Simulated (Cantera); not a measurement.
Cantera with NASA thermochemical tables; ideal gases at 1 bar, condensed phases pure. Values are per mole of reaction as written; species without (g) are pure solids or liquids, kept so even where they would boil at 1 bar. VO: taken at fixed stoichiometry.

V₂O₅ + 3 NH₃(g) = 2 VO + 9 H(g) + 3 NO(g)

```csv
T (K),ΔH° (kJ),ΔS° (J/K),ΔG° (kJ),log10 K,condensed phases
1023,3055.8,1076.4,1954.7,-99.80,"V₂O₅(l), VO(s)"
1173,…,…,…,…,"V₂O₅(l), VO(s)"
1323,3069.9,1088.5,1629.8,-64.35,"V₂O₅(l), VO(s)"
1473,3076.4,1093.2,1466.2,-51.99,"V₂O₅(l), VO(s)"
1623,3082.8,1097.3,1301.9,-41.90,"V₂O₅(l), VO(s)"
1773,3089.0,1101.0,1137.0,-33.50,"V₂O₅(l), VO(s)"
1923,…,…,…,…,"V₂O₅(l), VO(s)"
2073,3210.0,1160.1,805.2,-20.29,"V₂O₅(l), VO(l)"
2223,…,…,…,…,"V₂O₅(l), VO(l)"
```

### Question
What belongs in the gaps?

### Answer

- 1173, ΔH° (kJ): 3063.1
- 1173, ΔS° (J/K): 1083.0
- 1173, ΔG° (kJ): 1792.7
- 1173, log10 K: -79.83
- 1923, ΔH° (kJ): 3095.3
- 1923, ΔS° (J/K): 1104.4
- 1923, ΔG° (kJ): 971.6
- 1923, log10 K: -26.39
- 2223, ΔH° (kJ): 3211.8
- 2223, ΔS° (J/K): 1160.9
- 2223, ΔG° (kJ): 631.1
- 2223, log10 K: -14.83
